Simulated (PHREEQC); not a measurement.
Part of a PHREEQC output (ion-association model, phreeqc.dat) (species under 1e-09 mol/kgw left out):

```
Initial solution 1.

-----------------------------Solution composition------------------------------

	Elements           Molality       Moles

	B                 8.900e-02   8.900e-02
	F                 1.100e-04   1.100e-04
	Na                1.100e-04   1.100e-04

----------------------------Description of solution----------------------------

                                       pH  =   5.201      Charge balance
                                       pe  =   4.000
    Specific Conductance (µS/cm,  20°C)  = 11
                        Density (g/cm³)  =   1.00025
                               Volume (L)  =   1.00526
                        Activity of water  =   0.998
                 Ionic strength (mol/kgw)  =   1.164e-04
                       Mass of water (kg)  =   1.000e+00
                 Total alkalinity (eq/kg)  =  -6.207e-15
                       Temperature (°C)  =  20.00
                  Electrical balance (eq)  =   8.482e-15
 Percent error, 100*(Cat-|An|)/(Cat+|An|)  =   0.00
                               Iterations  =   7
                                  Total H  = 1.112794e+02
                                  Total O  = 5.577322e+01

----------------------------Distribution of species----------------------------

                                               Log       Log       Log    mole V
   Species          Molality    Activity  Molality  Activity     Gamma  cm³/mol

   H+              6.368e-06   6.291e-06    -5.196    -5.201    -0.005      0.00
   OH-             1.100e-09   1.087e-09    -8.959    -8.964    -0.005     -4.35
   H2O             5.551e+01   9.985e-01     1.744    -0.001     0.000     18.05
B             8.900e-02
   H3BO3           8.899e-02   8.899e-02    -1.051    -1.051     0.000     38.83
   H2BO3-          7.512e-06   7.419e-06    -5.124    -5.130    -0.005     (0)
   BF(OH)3-        3.529e-06   3.486e-06    -5.452    -5.458    -0.005     (0)
   BF2(OH)2-       2.489e-07   2.458e-07    -6.604    -6.609    -0.005     (0)
F             1.100e-04
   F-              1.051e-04   1.038e-04    -3.979    -3.984    -0.005     -1.40
   BF(OH)3-        3.529e-06   3.486e-06    -5.452    -5.458    -0.005     (0)
   HF              8.956e-07   8.956e-07    -6.048    -6.048     0.000     12.26
   BF2(OH)2-       2.489e-07   2.458e-07    -6.604    -6.609    -0.005     (0)
   NaF             6.487e-09   6.488e-09    -8.188    -8.188     0.000      7.06
Na            1.100e-04
   Na+             1.100e-04   1.086e-04    -3.959    -3.964    -0.005     -1.79
   NaF             6.487e-09   6.488e-09    -8.188    -8.188     0.000      7.06

------------------------------Saturation indices-------------------------------

  Phase               SI** log IAP   log K(293 K,   1 atm)

  H2(g)           -18.44    -21.53   -3.09  H2
  H2O(g)           -1.63     -0.00    1.63  H2O
  O2(g)           -48.11    -50.96   -2.85  O2

**For a gas, SI = log10(fugacity). Fugacity = pressure * phi / 1 atm.
  For ideal gases, phi = 1.
```

Q: What share of the F does its main species hold, and what mean charge does dissolved F carry?

A: F- holds 96 % of the F; over all its species the charge per F is -0.99.

Precipitation was switched off in this run. Real BF4- forms and hydrolyses slowly; the run takes it at equilibrium. Rows of some solids may be left out of the saturation table. The pe isn't typed and stays at its default of 4, so the indices of metals, sulfur and redox gases mean little. The printed conductance leaves out ions that have no diffusion coefficient in the database.
